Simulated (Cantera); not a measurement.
**Carbon deposition, reforming and gasification: acetone + NH₃ + N₂ + O₂**

Input: 1 mol acetone, 0.036 mol NH₃, 1.7 mol N₂, 1.1 mol O₂, equilibrated at 2373 K.

Method: chemical equilibrium by Gibbs-energy minimisation in Cantera with the NASA 1993 tables (ideal gas, pure condensed phases). Candidate condensed phases: C, C₆H₆, C₇H₈, C₈H₁₈, H₂O; 136 gas species. The feed counts by its element totals alone. The ideal-gas law is rough above about 30 bar. Equilibrium is a limit: real reactors are often held back by kinetics, nucleation or transport.

From 0.000100 bar to 100 bar nothing is condensed. The main C-bearing gas is CO throughout.

```
P (Pa)    log p H  log p CO  log p H₂  log p N₂  log p H₂O  log p O  log p CO₂
--------  -------  --------  --------  --------  ---------  -------  ---------
10          -4.38     -4.53     -5.04     -4.76      -6.41    -6.00      -6.66
56          -3.84     -3.73     -3.96     -3.97      -5.15    -5.82      -5.69
320         -3.38     -2.94     -3.04     -3.18      -4.24    -5.83      -4.90
1800        -2.97     -2.18     -2.23     -2.41      -3.44    -5.84      -4.15
10000       -2.58     -1.42     -1.45     -1.66      -2.67    -5.85      -3.41
56000       -2.20     -0.67     -0.69     -0.91      -1.92    -5.86      -2.66
320000      -1.82      0.09      0.07     -0.15      -1.16    -5.86      -1.91
1800000     -1.44      0.84      0.82      0.60      -0.40    -5.86      -1.16
10000000    -1.07      1.58      1.57      1.34       0.35    -5.85      -0.41
```
log p: log10 of the partial pressure in bar; nothing condenses.
